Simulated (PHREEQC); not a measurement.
A solution holds 15 mmol/kgw AlCl3, at 25 °C. Closed to the air; pH follows from the charge balance.

The numbers come from PHREEQC with the ion-association model, wateq4f.dat.

Question: Give the saturation index SI = log(IAP/K) of Boehmite (AlOOH), Al(OH)3(a) (Al(OH)3), Gibbsite (Al(OH)3), before anything precipitates. Which could form?

Answer: Boehmite -0.30; Al(OH)3(a) -2.51; Gibbsite +0.18. Supersaturated: Gibbsite. (pH 3.62.)

A positive SI says that a solid can form, not how fast.
